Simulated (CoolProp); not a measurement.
A single-stage vapour-compression cycle with the fluid: evaporating at 253.15 K (dew point), condensing at 284.15 K (bubble point), superheat 10 K, subcooling 0 K, compressor efficiency 0.65, no pressure losses. The same conditions are run with several fluids, on thermodynamics alone (safety and materials aside).

Computed with CoolProp (reference Helmholtz-energy equation of state of each fluid (R124: de Vries 1995; hydrogen chloride: Thol 2018; R13: Platzer 1990; CHF3 (R23): Penoncello 2003; chlorine: Thol 2021; R410A: Lemmon 2003)). The equations of Platzer and Polt are older, rougher fits. Blends and air are pseudo-pure fits.

| fluid | cooling COP | pressure ratio | discharge temperature (K) | refrigerating effect (kJ/kg) | volumetric capacity (kJ/m³) |
|---|---|---|---|---|---|
| R124 | [?] | 3.39 | 309.1 | [?] | [?] |
| hydrogen chloride | 4.12 | 2.31 | [?] | 305 | 8800 |
| R13 | 3.71 | 2.26 | 310.9 | 80.4 | 5380 |
| CHF3 (R23) | 3.68 | 2.38 | 323.8 | [?] | [?] |
| chlorine | [?] | 2.88 | 379.3 | 254 | 1540 |
| R410A | [?] | 2.81 | 326.7 | 207 | 3000 |

### Question
What belongs in the gaps?

### Answer

- R124, cooling COP: 4.70
- R124, refrigerating effect (kJ/kg): 143
- R124, volumetric capacity (kJ/m³): 657
- hydrogen chloride, discharge temperature (K): 357.2
- CHF3 (R23), refrigerating effect (kJ/kg): 131
- CHF3 (R23), volumetric capacity (kJ/m³): 7230
- chlorine, cooling COP: 4.59
- R410A, cooling COP: 4.46
